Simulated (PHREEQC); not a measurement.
A solution holds 1.5 mmol/kgw Pb(NO3)2, 130 mmol/kgw NaNO3 and 13 mmol/kgw Zn(NO3)2, at 20 °C. Closed to the air; pH follows from the charge balance.

Computed with PHREEQC (ion-association model, phreeqc.dat).

Q: Give the saturation index SI = log(IAP/K) of Zn(OH)2(e) (Zn(OH)2), Pb(OH)2 (Pb(OH)2), before anything precipitates. Which could form?

A: Zn(OH)2(e) -2.87; Pb(OH)2 -0.85. All of them are undersaturated. (pH 5.51.)
